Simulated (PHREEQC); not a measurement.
Part of a PHREEQC output (ion-association model, phreeqc.dat) (species under 1e-09 mol/kgw left out):

```
Initial solution 1.

-----------------------------Solution composition------------------------------

	Elements           Molality       Moles

	B                 2.500e-04   2.500e-04
	N(-3)             9.600e-02   9.600e-02

----------------------------Description of solution----------------------------

                                       pH  =  11.068      Charge balance
                                       pe  =   4.000
    Specific Conductance (µS/cm,  25°C)  = 344
                        Density (g/cm³)  =   0.99640
                               Volume (L)  =   1.00530
                        Activity of water  =   0.998
                 Ionic strength (mol/kgw)  =   1.481e-03
                       Mass of water (kg)  =   1.000e+00
                 Total alkalinity (eq/kg)  =   9.600e-02
                       Temperature (°C)  =  25.00
                  Electrical balance (eq)  =   1.946e-14
 Percent error, 100*(Cat-|An|)/(Cat+|An|)  =   0.00
                               Iterations  =   9
                                  Total H  = 1.113037e+02
                                  Total O  = 5.550820e+01

----------------------------Distribution of species----------------------------

                                               Log       Log       Log    mole V
   Species          Molality    Activity  Molality  Activity     Gamma  cm³/mol

   OH-             1.235e-03   1.182e-03    -2.908    -2.927    -0.019     -4.10
   H2O             5.551e+01   9.983e-01     1.744    -0.001     0.000     18.07
B             2.500e-04
   H2BO3-          2.465e-04   2.361e-04    -3.608    -3.627    -0.019     (0)
   H3BO3           3.505e-06   3.506e-06    -5.455    -5.455     0.000     39.23
N(-3)         9.600e-02
   NH3             9.452e-02   9.455e-02    -1.024    -1.024     0.000     24.42
   NH4+            1.481e-03   1.418e-03    -2.829    -2.848    -0.019     17.97

------------------------------Saturation indices-------------------------------

  Phase               SI** log IAP   log K(298 K,   1 atm)

  H2(g)           -30.19    -33.29   -3.10  H2
  H2O(g)           -1.50     -0.00    1.50  H2O
  NH3(g)           -2.82     -1.02    1.80  NH3
  O2(g)           -22.92    -25.81   -2.89  O2

**For a gas, SI = log10(fugacity). Fugacity = pressure * phi / 1 atm.
  For ideal gases, phi = 1.
```

Problem. What share of the B does its main species hold, and what mean charge does dissolved B carry?

Solution. H2BO3- holds 99 % of the B; over all its species the charge per B is -0.99.

No solid was allowed to form. Rows of some solids may be left out of the saturation table. The pe isn't typed and stays at its default of 4, so the indices of metals, sulfur and redox gases mean little. The printed conductance leaves out ions that have no diffusion coefficient in the database.
